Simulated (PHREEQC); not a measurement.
Synthetic water in mg/kgw, 56 °C, pH 8.5: Na 6150; K 99.3; Ca 54.6; Mg 295; Cl 6480; S(6) as SO4 5310; Alkalinity as HCO3 133; Ba 2.75; Sr 41.3; B 6.29.

Valence states are taken as typed.

Model: ion-association model, phreeqc.dat, run in PHREEQC.

Precipitation was switched off in this run.

Problem. Order these Sr species by the share of Sr that they hold, largest first: SrHCO3+, SrCO3, Sr+2, SrSO4.

Solution. Sr+2 (64 %), SrSO4 (35 %), SrHCO3+ (0.75 %), SrCO3 (0.39 %)

The pH is 8.50 and the ionic strength 0.312 mol/kgw. The solution is supersaturated, for example in Barite, Celestite, so a real one may precipitate; this is no full list. Complexes and solids missing from the database can't appear. Constants without temperature data keep their 25 °C values here.
